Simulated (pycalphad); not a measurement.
An equivalent pycalphad script:

```python
from pycalphad import Database, equilibrium, calculate, variables as v
import numpy as np
db = Database('COST507.tdb')
comps = ['SI', 'MN', 'VA']
phases = ['BCC_A2', 'CBCC_A12', 'CUB_A13', 'DIAMOND_A4', 'FCC_A1', 'LIQUID', 'MN11SI19', 'MN3SI', 'MN5SI3', 'MN6SI', 'MN9SI2', 'MNSI']
eq = equilibrium(db, comps, phases, {v.X('MN'): 0.32, v.T: np.arange(2350, 499, -50), v.P: 101325, v.N: 1}, output=['HM', 'SM'])
```

All values are pycalphad results on the COST 507 light-alloy database (1999) (1 atm), not direct measurements. No gas phase is included, though pure Mn would boil below 2350 K. These are 1990s assessments: newer ones move some temperatures and phases. Phase fractions are per mole of atoms. Diffusion is slow at the low end, where real alloys seldom reach equilibrium.

Results at three of the temperatures:

```
T = 1750.00 K, P = 101325 Pa, N = 1 mol of atoms
G = -112408 J/mol, H = 56963 J/mol, S = 96.78 J/(mol K)  (SER reference)
chemical potentials (J/mol): Si -82681, Mn -175580
phase             fraction      x(Si)      x(Mn)
LIQUID              1.0000     0.6800     0.3200
```

```
T = 1400.00 K, P = 101325 Pa, N = 1 mol of atoms
G = -80246 J/mol, H = 9158 J/mol, S = 63.86 J/(mol K)  (SER reference)
chemical potentials (J/mol): Si -51222, Mn -141924
phase             fraction      x(Si)      x(Mn)
MN11SI19            0.8727     0.6333     0.3667
DIAMOND_A4          0.1273     1.0000       none
```

```
T = 1050.00 K, P = 101325 Pa, N = 1 mol of atoms
G = -59202 J/mol, H = -217 J/mol, S = 56.18 J/(mol K)  (SER reference)
chemical potentials (J/mol): Si -32780, Mn -115348
phase             fraction      x(Si)      x(Mn)
MN11SI19            0.8727     0.6333     0.3667
DIAMOND_A4          0.1273     1.0000       none
```

Changes of the phase set, refined by bisection:

```csv
T (K),phases above,phases below
1426.9,liquid,diamond (Si) + liquid
1417.1,diamond (Si) + liquid,diamond (Si) + MN11SI19
```

Database names, with the compositions (at.%) that they take in these runs: MN11SI19: Si 63 Mn 37. DIAMOND_A4 is diamond (Si). An entry "none" or "no" means that the model of the phase leaves that element out.
